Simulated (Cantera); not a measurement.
Cantera with NASA thermochemical tables; ideal gases at 1 bar, condensed phases pure. Values are per mole of reaction as written; species without (g) are pure solids or liquids, kept so even where they would boil at 1 bar.

Between 1800 and 2550 K, where is each reaction favourable under standard conditions?
- 5 H₂(g) + 6 B₂O₃ + 2 NO(g) ⇌ 10 HBO₂(g) + 2 BN


- 5 H₂(g) + 6 B₂O₃ + 2 NO(g) ⇌ 10 HBO₂(g) + 2 BN: ΔG° is 22 kJ at 1800 K and -322 kJ at 2550 K; it changes sign between 1800 and 1950 K. ΔH° is 784 kJ and ΔS° 434 J/K at 2550 K.
